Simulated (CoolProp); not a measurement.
A simple Rankine cycle with diethyl ether: condensing at 291.15 K, boiler at 0.615 MPa, turbine inlet 372.5 K, turbine efficiency 0.8, pump efficiency 0.7, no recuperator. Each further row changes one setting.

Values from CoolProp's reference Helmholtz-energy equation of state, Thol 2014.

```json
[
 {"case": "as stated", "thermal efficiency (%)": "13.8", "net work (kJ/kg)": "68.1", "heat in (kJ/kg)": "493", "turbine exit temperature (K)": "322.3", "volume ratio over the turbine": "11.3"},
 {"case": "turbine inlet 392.5 K", "thermal efficiency (%)": "13.7", "net work (kJ/kg)": "73.4", "heat in (kJ/kg)": "536", "turbine exit temperature (K)": "343.3", "volume ratio over the turbine": "11.1"},
 {"case": "condensing temperature 283.15 K", "thermal efficiency (%)": "15.1", "net work (kJ/kg)": "77.2", "heat in (kJ/kg)": "512", "turbine exit temperature (K)": "316.5", "volume ratio over the turbine": "15.6"},
 {"case": "boiler pressure 0.43 MPa", "thermal efficiency (%)": "12.1", "net work (kJ/kg)": "60.5", "heat in (kJ/kg)": "502", "turbine exit temperature (K)": "331.5", "volume ratio over the turbine": "7.68"},
 {"case": "turbine efficiency 0.7", "thermal efficiency (%)": "12.1", "net work (kJ/kg)": "59.5", "heat in (kJ/kg)": "493", "turbine exit temperature (K)": "327.2", "volume ratio over the turbine": "11.5"}
]
```
